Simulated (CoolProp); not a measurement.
A single-stage vapour-compression cycle with 1-butene: evaporating at 262.15 K (dew point), condensing at 307.15 K (bubble point), superheat 8 K, subcooling 8 K, compressor efficiency 0.85, no pressure losses. Each further row changes one setting.

The numbers come from the reference Helmholtz-energy equation of state, Lemmon 2005 in CoolProp. It is a short technical equation, of lower accuracy than the large ones.

```csv
case,cooling COP,pressure ratio,discharge temperature (K),refrigerating effect (kJ/kg),volumetric capacity (kJ/m³)
as stated,(withheld),4.60,324.7,326,707
evaporating temperature 267.15 K,(withheld),(withheld),322.9,332,868
condensing temperature 302.15 K,5.08,3.98,319.3,337,732
subcooling 13 K,4.57,4.60,324.7,337,732
superheat 18 K,4.43,4.60,334.8,(withheld),710
compressor efficiency 0.75,3.90,4.60,330.3,326,707
```

Q: What belongs in the gaps?

A: 
- as stated, cooling COP: 4.42
- evaporating temperature 267.15 K, cooling COP: 5.16
- evaporating temperature 267.15 K, pressure ratio: 3.78
- superheat 18 K, refrigerating effect (kJ/kg): 341
